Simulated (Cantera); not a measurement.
Cantera run:

```python
import numpy as np
import cantera as ct

gas_names = """
    C CF CF2 CF3 CF4 CH CHF3 CH2 CH2F2 CH3 CH3F CH4 C2 C2F2 C2F4 C2H C2HF C2H2,acetylene C2H2,vinylidene
    C2H3,vinyl C2H4 C2H5 C2H6 C3 C3H3,propargyl C3H4,allene C3H4,propyne C3H4,cyclo- C3H5,allyl
    C3H6,propylene C3H6,cyclo- C3H7,n-propyl C3H7,i-propyl C3H8 C4 C4H2 C4H4,1,3-cyclo- C4H6,butadiene
    C4H6,2-butyne C4H6,cyclo- C4H8,1-butene C4H8,cis2-buten C4H8,tr2-butene C4H8,isobutene C4H8,cyclo-
    C4H9,n-butyl C4H9,i-butyl C4H9,s-butyl C4H9,t-butyl C4H10,isobutane C4H10,n-butane C5 C5H6,1,3cyclo-
    C5H8,cyclo- C5H10,1-pentene C5H10,cyclo- C5H11,pentyl C5H11,t-pentyl C5H12,n-pentane C5H12,i-pentane
    CH3C(CH3)2CH3 C6H2 C6H5,phenyl C6H6 C6H10,cyclo- C6H12,1-hexene C6H12,cyclo- C6H13,n-hexyl
    C7H7,benzyl C7H8 C7H14,1-heptene C7H15,n-heptyl C7H16,n-heptane C8H8,styrene C8H10,ethylbenz
    C8H16,1-octene C8H17,n-octyl C8H18,isooctane C8H18,n-octane C9H19,n-nonyl C10H8,naphthale
    C10H21,n-decyl C12H9,o-bipheny C12H10,bipheny F F2 H HF H2 H2F2 H3F3 H4F4 H5F5 H6F6 H7F7 Si SiC SiC2
    SiC4H12 SiF SiF2 SiF3 SiF4 SiH SiHF3 SiH2 SiH2F2 SiH3 SiH3F SiH4 Si2 Si2C Si3
""".split()
cond_names = """
    C(gr) C6H6(L) C7H8(L) C8H18(L),n-octa Si(cr) Si(L) SiC(b)
""".split()


def load(file, names, dense=False):
    # The tables refer to 1 bar. Condensed volumes are neglected.
    table = {s.name: s for s in ct.Species.list_from_file(file)}
    out = []
    for n in names:
        d = dict(table[n].input_data)
        d["thermo"] = dict(d["thermo"], **{"reference-pressure": 1e5})
        if dense:
            d["equation-of-state"] = {"model": "constant-volume", "density": "1e6 g/cm^3"}
        out.append(ct.Species.from_dict(d))
    return out


gas = ct.Solution(thermo="ideal-gas", species=load("nasa_gas.yaml", gas_names))
cond = {s.name: ct.Solution(thermo="fixed-stoichiometry", species=[s], name=s.name)
        for s in load("nasa_condensed.yaml", cond_names, dense=True)}
atoms = {
    'CH2F2': {'C': 1, 'H': 2, 'F': 2},
    'Si': {'Si': 1},
}
top_T = {'C(gr)': 4500, 'SiC(b)': 3050}  # K; cautious upper limits of use, not melting points


def equilibrate(T, P, feed):
    n = {}
    for name, mol in feed.items():
        for a, k in atoms[name].items():
            n[a] = n.get(a, 0.0) + k * mol
    gas.TPX = T, P, n
    mass = sum(n.values()) * gas.mean_molecular_weight
    gas.equilibrate("TP")
    valid = [c for c in cond.values() if c.min_temp <= T <= top_T.get(c.name, c.max_temp)]
    mix = ct.Mixture([(gas, mass / gas.mean_molecular_weight)] + [(c, 0.0) for c in valid])
    mix.T, mix.P = T, P
    mix.equilibrate("TP", solver="vcs", rtol=1e-11, max_steps=5000)
    return mix


results = []
feed = {'CH2F2': 1, 'Si': 1.5}  # mol
T = 900  # K
P = 55  # Pa
mix = equilibrate(T, P, feed)
results.append((T, P, feed, dict(zip(mix.species_names, mix.species_moles))))
print(gas.report(threshold=0.0001))
for i in range(1, mix.n_phases):
    print(f"{mix.phase(i).name:16s} {mix.phase_moles(i):12.5e} mol")
```

It prints:

```
       temperature   900 K
          pressure   55 Pa
           density   0.00026495 kg/m^3
  mean mol. weight   36.047 kg/kmol
   phase of matter   gas

                          1 kg             1 kmol
                     ---------------   ---------------
          enthalpy       -1.4097e+07       -5.0817e+08  J
   internal energy       -1.4305e+07       -5.1565e+08  J
           entropy            8424.8        3.0369e+05  J/K
    Gibbs function        -2.168e+07       -7.8149e+08  J
 heat capacity c_p            1489.2             53682  J/K
 heat capacity c_v            1258.6             45368  J/K

                      mass frac. Y      mole frac. X     chem. pot. / RT
                     ---------------   ---------------   ---------------
                HF        7.7108e-05        0.00013893           -75.242
                H2          0.037263           0.66628           -25.162
              SiF4           0.96121           0.33291           -262.92
             SiHF3         0.0013277        0.00055595           -212.84
     [ +109 minor]        0.00012406         0.0001145

C(gr)             5.66421e-05 mol
Si(cr)            0.00000e+00 mol
SiC(b)            9.99829e-01 mol
```

Method: chemical equilibrium by Gibbs-energy minimisation in Cantera with the NASA 1993 tables (ideal gas, pure condensed phases). The tables' values for SiF3 are old estimates; treat these amounts as uncertain.
